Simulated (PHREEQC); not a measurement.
Part of a PHREEQC output (ion-association model, phreeqc.dat) (species under 1e-09 mol/kgw left out):

```
Initial solution 1.

-----------------------------Solution composition------------------------------

	Elements           Molality       Moles

	B                 1.300e-03   1.300e-03
	Cl                4.500e-04   4.500e-04
	F                 1.504e-01   1.504e-01
	N(-3)             7.200e-02   7.200e-02
	Si                2.000e-04   2.000e-04

----------------------------Description of solution----------------------------

                                       pH  =   3.047      Charge balance
                                       pe  =   4.000
    Specific Conductance (µS/cm,  25°C)  = 7595
                        Density (g/cm³)  =   0.99900
                               Volume (L)  =   1.00527
                        Activity of water  =   0.997
                 Ionic strength (mol/kgw)  =   7.327e-02
                       Mass of water (kg)  =   1.000e+00
                 Total alkalinity (eq/kg)  =  -7.885e-02
                       Temperature (°C)  =  25.00
                  Electrical balance (eq)  =  -6.614e-18
 Percent error, 100*(Cat-|An|)/(Cat+|An|)  =  -0.00
                               Iterations  =  19
                                  Total H  = 1.113746e+02
                                  Total O  = 5.550622e+01

----------------------------Distribution of species----------------------------

                                               Log       Log       Log    mole V
   Species          Molality    Activity  Molality  Activity     Gamma  cm³/mol

   H+              1.070e-03   8.967e-04    -2.971    -3.047    -0.077      0.00
   H2O             5.551e+01   9.965e-01     1.744    -0.002     0.000     18.07
B             1.300e-03
   BF4-            1.292e-03   1.032e-03    -2.889    -2.986    -0.097     (0)
   BF3OH-          7.786e-06   6.222e-06    -5.109    -5.206    -0.097     (0)
   BF2(OH)2-       1.743e-07   1.393e-07    -6.759    -6.856    -0.097     (0)
   H3BO3           1.741e-09   1.771e-09    -8.759    -8.752     0.007     39.23
Cl            4.500e-04
   Cl-             4.500e-04   3.549e-04    -3.347    -3.450    -0.103     18.30
F             1.504e-01
   HF              5.986e-02   6.087e-02    -1.223    -1.216     0.007     12.50
   F-              5.769e-02   4.527e-02    -1.239    -1.344    -0.105     -1.09
   HF2-            1.323e-02   1.057e-02    -1.878    -1.976    -0.097     22.29
   BF4-            1.292e-03   1.032e-03    -2.889    -2.986    -0.097     (0)
   SiF6-2          2.000e-04   8.294e-05    -3.699    -4.081    -0.382     43.47
   BF3OH-          7.786e-06   6.222e-06    -5.109    -5.206    -0.097     (0)
   BF2(OH)2-       1.743e-07   1.393e-07    -6.759    -6.856    -0.097     (0)
N(-3)         7.200e-02
   NH4+            7.200e-02   5.551e-02    -1.143    -1.256    -0.113     18.14
   NH3             3.469e-08   3.528e-08    -7.460    -7.452     0.007     24.42
Si            2.000e-04
   SiF6-2          2.000e-04   8.294e-05    -3.699    -4.081    -0.382     43.47

------------------------------Saturation indices-------------------------------

  Phase               SI** log IAP   log K(298 K,   1 atm)

  Chalcedony      -10.46    -14.01   -3.55  SiO2
  H2(g)           -14.14    -17.24   -3.10  H2
  H2O(g)           -1.50     -0.00    1.50  H2O
  NH3(g)           -9.25     -7.45    1.80  NH3
  O2(g)           -55.00    -57.89   -2.89  O2
  Quartz          -10.03    -14.01   -3.98  SiO2
  SiO2(a)         -11.30    -14.01   -2.71  SiO2

**For a gas, SI = log10(fugacity). Fugacity = pressure * phi / 1 atm.
  For ideal gases, phi = 1.
```

**Question.** What share of the F does its main species hold, and what mean charge does dissolved F carry?

**Answer.** HF holds 40 % of the F; over all its species the charge per F is -0.48.

This is a speciation only: nothing precipitates in the calculation. SiF6-2 is the database's only silicon fluoride. Real BF4- forms and hydrolyses slowly; the run takes it at equilibrium. Rows of some solids may be left out of the saturation table. The pe isn't typed and stays at its default of 4, so the indices of metals, sulfur and redox gases mean little. The printed conductance leaves out ions that have no diffusion coefficient in the database.
